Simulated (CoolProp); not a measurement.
The numbers come from the reference Helmholtz-energy equation of state, Akasaka 2012 in CoolProp.

Problem. For CF3OCH3 (HFE-143m), give the phase and the cp (kJ/(kg K)) at 126.75 °C and 14 kPa; 126.75 °C and 52.7 kPa.

Solution. 
- 126.75 °C and 14 kPa: gas; cp 1.09
- 126.75 °C and 52.7 kPa: gas; cp 1.09
